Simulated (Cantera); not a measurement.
Predominance diagram of Cr at 875 K against the partial pressures of O2 and N2 (log10, bar). Standard-state values (1 bar) from the NASA 1993 polynomials, evaluated with Cantera. Candidates: Cr(s), CrN(s), Cr2N(s), Cr2O3(s). Only these pure phases compete in this equilibrium. 

```
log p(N2) \ log p(O2)
        columns: -45, -42.8, -40.6, -38.4, -36.2, -34, -31.9, -29.7, -27.5, -25.3, -23.1, -20.9, -18.7, -16.5, -14.3, -12.1, -10, -7.8, -5.6, -3.4, -1.2, 1
      0  A A A A A A B B B B B B B B B B B B B B B B
   -2.3  A A A A A A B B B B B B B B B B B B B B B B
   -4.5  C C C C C B B B B B B B B B B B B B B B B B
   -6.8  C C C C C B B B B B B B B B B B B B B B B B
   -9.1  D D D D D B B B B B B B B B B B B B B B B B
  -11.4  D D D D D B B B B B B B B B B B B B B B B B
  -13.6  D D D D D B B B B B B B B B B B B B B B B B
  -15.9  D D D D D B B B B B B B B B B B B B B B B B
  -18.2  D D D D D B B B B B B B B B B B B B B B B B
  -20.5  D D D D D B B B B B B B B B B B B B B B B B
  -22.7  D D D D D B B B B B B B B B B B B B B B B B
    -25  D D D D D B B B B B B B B B B B B B B B B B
```

A: CrN(s); B: Cr2O3(s); C: Cr2N(s); D: Cr(s).
